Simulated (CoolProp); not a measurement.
A single-stage vapour-compression cycle with the fluid: evaporating at 231.15 K (dew point), condensing at 272.15 K (bubble point), superheat 5 K, subcooling 8 K, compressor efficiency 0.65, no pressure losses. The same conditions are run with several fluids, on thermodynamics alone (safety and materials aside).

Model: reference Helmholtz-energy equation of state of each fluid (nitrous oxide: Lemmon 2006; R125: Lemmon 2005; CH2F2 (R32): Tillner-Roth 1997; CH3F (R41): Lemmon 2006; trans-2-butene: Lemmon 2005; R1234ze(E): Thol 2016), in CoolProp.

```csv
fluid,cooling COP,pressure ratio,discharge temperature (K),refrigerating effect (kJ/kg),volumetric capacity (kJ/m³)
nitrous oxide,[?],3.48,345.5,255,5620
R125,[?],[?],[?],126,1090
CH2F2 (R32),3.15,4.86,361.7,321,1450
CH3F (R41),3.01,3.73,350.1,[?],[?]
trans-2-butene,3.36,6.82,314.0,379,151
R1234ze(E),3.30,6.33,301.7,[?],332
```

Problem. Fill in the missing entries.

Solution. 
- nitrous oxide, cooling COP: 2.94
- R125, cooling COP: 3.19
- R125, pressure ratio: 4.80
- R125, discharge temperature (K): 296.6
- CH3F (R41), refrigerating effect (kJ/kg): 362
- CH3F (R41), volumetric capacity (kJ/m³): 3740
- R1234ze(E), refrigerating effect (kJ/kg): 170
